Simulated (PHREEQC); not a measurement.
Part of a PHREEQC output (ion-association model, wateq4f.dat) (species under 1e-09 mol/kgw left out):

```
Initial solution 1.

-----------------------------Solution composition------------------------------

	Elements           Molality       Moles

	Cl                9.800e-04   9.800e-04
	Cu(2)             1.100e-04   1.100e-04
	Na                4.200e-03   4.200e-03
	S(6)              2.210e-03   2.210e-03

----------------------------Description of solution----------------------------

                                       pH  =   3.175      Charge balance
                                       pe  =   4.000
                        Activity of water  =   1.000
                 Ionic strength (mol/kgw)  =   7.063e-03
                       Mass of water (kg)  =   1.000e+00
                 Total alkalinity (eq/kg)  =  -9.800e-04
                       Temperature (°C)  =  65.00
                  Electrical balance (eq)  =   2.426e-13
 Percent error, 100*(Cat-|An|)/(Cat+|An|)  =   0.00
                               Iterations  =   7
                                  Total H  = 1.110134e+02
                                  Total O  = 5.551506e+01

----------------------------Distribution of species----------------------------

                                               Log       Log       Log    mole V
   Species          Molality    Activity  Molality  Activity     Gamma  cm³/mol

   H+              7.281e-04   6.686e-04    -3.138    -3.175    -0.037      0.00
   H2O             5.551e+01   9.999e-01     1.744    -0.000     0.000     18.37
Cl            9.800e-04
   Cl-             9.791e-04   8.886e-04    -3.009    -3.051    -0.042     (0)
   CuCl+           9.067e-07   8.237e-07    -6.043    -6.084    -0.042     (0)
Cu(2)         1.100e-04
   Cu+2            8.826e-05   6.125e-05    -4.054    -4.213    -0.159     (0)
   CuSO4           2.083e-05   2.087e-05    -4.681    -4.681     0.001     (0)
   CuCl+           9.067e-07   8.237e-07    -6.043    -6.084    -0.042     (0)
   CuOH+           1.008e-09   9.158e-10    -8.997    -9.038    -0.042     (0)
Na            4.200e-03
   Na+             4.166e-03   3.789e-03    -2.380    -2.421    -0.041     (0)
   NaSO4-          3.408e-05   3.106e-05    -4.467    -4.508    -0.040     (0)
S(6)          2.210e-03
   SO4-2           1.903e-03   1.308e-03    -2.721    -2.883    -0.163     (0)
   HSO4-           2.519e-04   2.291e-04    -3.599    -3.640    -0.041     (0)
   NaSO4-          3.408e-05   3.106e-05    -4.467    -4.508    -0.040     (0)
   CuSO4           2.083e-05   2.087e-05    -4.681    -4.681     0.001     (0)

------------------------------Saturation indices-------------------------------

  Phase               SI** log IAP   log K(338 K,   1 atm)

  Antlerite       -11.11     -2.82    8.29  Cu3(OH)4SO4
  Atacamite        -7.67     -1.95    5.72  Cu2(OH)3Cl
  Brochantite     -16.03     -0.69   15.34  Cu4(OH)6SO4
  Chalcanthite     -4.58     -7.10   -2.52  CuSO4:5H2O
  Cu(OH)2          -5.18      2.14    7.32  Cu(OH)2
  CuOCuSO4        -13.41     -4.96    8.45  CuO:CuSO4
  CuSO4            -8.53     -7.10    1.44  CuSO4
  H2(g)           -14.35    -17.65   -3.30  H2
  H2O(g)           -0.60     -0.00    0.60  H2O
  Halite           -7.13     -5.47    1.66  NaCl
  Langite         -14.04     -0.69   13.36  Cu4(OH)6SO4:H2O
  Melanothallite  -12.98    -10.32    2.66  CuCl2
  Mirabilite       -8.26     -7.73    0.53  Na2SO4:10H2O
  O2(g)           -42.62    -45.69   -3.08  O2
  Tenorite         -4.16      2.14    6.30  CuO
  Thenardite       -7.50     -7.73   -0.23  Na2SO4

**For a gas, SI = log10(fugacity). Fugacity = pressure * phi / 1 atm.
  For ideal gases, phi = 1.
```

**Question.** What share of the S does its main species hold, and what mean charge does dissolved S carry?

**Answer.** SO4-2 holds 86 % of the S; over all its species the charge per S is -1.85.

No solid was allowed to form. Constants without temperature data keep their 25 °C values here. Rows of some solids may be left out of the saturation table. The pe isn't typed and stays at its default of 4, so the indices of metals, sulfur and redox gases mean little. Solids whose constants lack an enthalpy keep their 25 °C log K in the table.
